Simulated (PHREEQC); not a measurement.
Synthetic water in mg/L, 85 °C, pH 1.87, pe 9.2: Na 99.2; K 679; Ca 325; Mg 30.3; Cl 371; S(6) as SO4 2820; Ba 1.63; Al 14.2.

Valence states are taken as typed.

The numbers come from PHREEQC with the ion-association model, wateq4f.dat.

**Question.** The ionic strength comes out as 0.0601 mol/kgw. What activity coefficients do KSO4-, H+, Al+3, Mg+2, HSO4- get?

**Answer.** KSO4- 0.80, H+ 0.83, Al+3 0.19, Mg+2 0.42, HSO4- 0.79.

This is a speciation only: nothing precipitates in the calculation. The solution is supersaturated, for example in Barite, so a real one may precipitate; this is no full list. Complexes and solids missing from the database can't appear. Away from 25 °C the constants follow the database's enthalpies or fits; those with neither stay at their 25 °C values.
